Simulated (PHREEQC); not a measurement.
A solution holds 0.0038 mol/kgw HF, 0.2 mol/kgw (CH3)4NF, 0.076 mol/kgw H2SiF6 and 0.19 mol/kgw H3PO4, at 25 °C. Closed to the air; pH follows from the charge balance.

Computed with PHREEQC (ion-association model, phreeqc.dat).

Task: The ionic strength comes out as 0.304 mol/kgw. What activity coefficients do H+, F-, SiF6-2, HF2-, H2PO4- get?

Result: H+ 0.78, F- 0.67, SiF6-2 0.26, HF2- 0.73, H2PO4- 0.72.

Precipitation was switched off in this run. (CH3)4N+ isn't in the database: it is added as a free cation with an ion size of 4 Å. SiF6-2 is the database's only silicon fluoride.
